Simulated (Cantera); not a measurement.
Feed: 1 mol SiHCl3, 0.72 mol C3H8, 20 mol H2.

Method: chemical equilibrium by Gibbs-energy minimisation in Cantera with the NASA 1993 tables (ideal gas, pure condensed phases). Candidate condensed phases: C, C6H6, C7H8, C8H18, Si, SiC; 109 gas species. The tables' values for SiCl3 are old estimates. The numbers say what is thermodynamically allowed, not how fast it happens.

**Question.** What condenses at these points (T in °C, P in Pa): (1877, 1600); (2177, 100000); (2027, 200); (677, 100000); (1577, 6300); (1277, 6300)?

**Answer.** 
| T (°C) | P in Pa | condensed phases | Si condensed (%) |
|---|---|---|---|
| 1877 | 1600 | C + SiC | 88.4 |
| 2177 | 100000 | C + SiC | 84.3 |
| 2027 | 200 | C | 0.0 |
| 677 | 100000 | SiC | 43.3 |
| 1577 | 6300 | C + SiC | 96.5 |
| 1277 | 6300 | C + SiC | 98.7 |
